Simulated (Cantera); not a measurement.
# Premixed flame

A freely propagating, adiabatic, planar premixed flame of 5.34 % C2H6, 19.9 % O2, 74.8 % N2, unburnt at 398 K and 1.01 bar; mixture-averaged transport, grid criteria slope 0.08 and curve 0.16, no radiation.

Computed with Cantera and GRI-Mech 3.0 (53 species, 325 reactions). Burning velocities carry a grid error of a few per cent, more on coarse grids.

| z (mm) | T (K) | u (m/s) | x C2H6 | x O2 | x H2O2 | x CO2 | x H2 | x C2H4 |
|---|---|---|---|---|---|---|---|---|
| -1.05 | 398 | 0.640 | 0.0534 | 0.199 | 4.06e-8 | 1.69e-7 | 0.000640 | 1.27e-7 |
| -0.702 | 400 | 0.643 | 0.0533 | 0.198 | 5.61e-7 | 3.37e-6 | 0.00198 | 2.45e-6 |
| -0.527 | 406 | 0.654 | 0.0532 | 0.197 | 2.91e-6 | 2.32e-5 | 0.00377 | 1.64e-5 |
| -0.351 | 457 | 0.741 | 0.0521 | 0.193 | 2.18e-5 | 0.000312 | 0.00750 | 0.000210 |
| -0.176 | 850 | 1.41 | 0.0388 | 0.158 | 8.74e-5 | 0.00499 | 0.0138 | 0.00278 |
| -0.0878 | 1282 | 2.17 | 0.0179 | 0.116 | 5.59e-5 | 0.0137 | 0.0170 | 0.00489 |
| 0 | 1685 | 2.90 | 0.00124 | 0.0693 | 2.12e-6 | 0.0286 | 0.0168 | 0.00229 |
| 0.0878 | 1838 | 3.16 | 3.36e-6 | 0.0436 | 4.05e-7 | 0.0451 | 0.0123 | 0.000100 |
| 0.176 | 1886 | 3.22 | <1e-8 | 0.0344 | 3.45e-7 | 0.0575 | 0.0101 | 1.45e-6 |
| 0.351 | 1945 | 3.31 | <1e-8 | 0.0288 | 2.83e-7 | 0.0698 | 0.00954 | <1e-8 |
| 0.702 | 2020 | 3.41 | <1e-8 | 0.0253 | 2.10e-7 | 0.0770 | 0.00867 | <1e-8 |
| 1.40 | 2101 | 3.53 | <1e-8 | 0.0222 | 1.50e-7 | 0.0815 | 0.00694 | <1e-8 |
| 2.81 | 2175 | 3.64 | <1e-8 | 0.0192 | 1.09e-7 | 0.0864 | 0.00506 | <1e-8 |
x: mole fraction of selected species; z is measured from the peak of heat release.

The laminar burning velocity comes out as 63.9 cm/s and the thermal thickness is 0.351 mm. The peak x(H2O2) comes out as 8.87e-5 and the peak x(H2) is 0.0177. The peak x(C2H4) is 0.00494 and the grid points is 143.
